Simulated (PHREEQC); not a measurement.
Part of a PHREEQC output (ion-association model, wateq4f.dat) (species under 1e-09 mol/kgw left out):

```
Initial solution 1.

-----------------------------Solution composition------------------------------

	Elements           Molality       Moles

	Al                2.300e-04   2.300e-04
	N(-3)             1.800e-02   1.800e-02
	Na                2.300e-04   2.300e-04

----------------------------Description of solution----------------------------

                                       pH  =  10.743      Charge balance
                                       pe  =   4.000
                        Activity of water  =   1.000
                 Ionic strength (mol/kgw)  =   8.013e-04
                       Mass of water (kg)  =   1.000e+00
                 Total alkalinity (eq/kg)  =   1.892e-02
                       Temperature (°C)  =  25.00
                  Electrical balance (eq)  =   1.700e-14
 Percent error, 100*(Cat-|An|)/(Cat+|An|)  =   0.00
                               Iterations  =  10
                                  Total H  = 1.110685e+02
                                  Total O  = 5.550771e+01

----------------------------Distribution of species----------------------------

                                               Log       Log       Log    mole V
   Species          Molality    Activity  Molality  Activity     Gamma  cm³/mol

   OH-             5.713e-04   5.532e-04    -3.243    -3.257    -0.014     (0)
   H2O             5.551e+01   9.997e-01     1.744    -0.000     0.000     18.07
Al            2.300e-04
   Al(OH)4-        2.300e-04   2.228e-04    -3.638    -3.652    -0.014     (0)
   Al(OH)3         2.139e-09   2.139e-09    -8.670    -8.670     0.000     (0)
N(-3)         1.800e-02
   NH3             1.743e-02   1.743e-02    -1.759    -1.759     0.000     (0)
   NH4+            5.713e-04   5.533e-04    -3.243    -3.257    -0.014     (0)
Na            2.300e-04
   Na+             2.300e-04   2.228e-04    -3.638    -3.652    -0.014     (0)

------------------------------Saturation indices-------------------------------

  Phase               SI** log IAP   log K(298 K,   1 atm)

  Al(OH)3(a)       -2.53      8.27   10.80  Al(OH)3
  Boehmite         -0.31      8.27    8.58  AlOOH
  Diaspore          1.39      8.27    6.88  AlOOH
  Gibbsite          0.16      8.27    8.11  Al(OH)3
  H2(g)           -29.49    -32.64   -3.15  H2
  H2O(g)           -1.51     -0.00    1.51  H2O
  NH3(g)           -3.53     -1.76    1.77  NH3
  O2(g)           -24.22    -27.11   -2.89  O2

**For a gas, SI = log10(fugacity). Fugacity = pressure * phi / 1 atm.
  For ideal gases, phi = 1.
```

What share of the N does its main species hold, and what mean charge does dissolved N carry?

NH3 holds 97 % of the N; over all its species the charge per N is 0.03.

Precipitation was switched off in this run. Examples of supersaturated solids here: Gibbsite (slow to form). Others may be too. Rows of some solids may be left out of the saturation table. The pe isn't typed and stays at its default of 4, so the indices of metals, sulfur and redox gases mean little.
